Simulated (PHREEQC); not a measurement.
Solution (25 °C): 0.0067 mol/kgw CuSO4, 0.0012 mol/kgw HCl and 0.13 mol/kgw KCl. Closed to the air; pH follows from the charge balance.

Equilibrium calculation in PHREEQC: ion-association model, wateq4f.dat.

Problem. Give the saturation index SI = log(IAP/K) of Tenorite (CuO), Chalcanthite (CuSO4:5H2O), Cu(OH)2 (Cu(OH)2), Atacamite (Cu2(OH)3Cl), before anything precipitates. Which could form?

Solution. Tenorite -4.18; Chalcanthite -2.91; Cu(OH)2 -5.20; Atacamite -4.56. All of them are undersaturated. (pH 3.08.)

A positive SI says that a solid can form, not how fast.
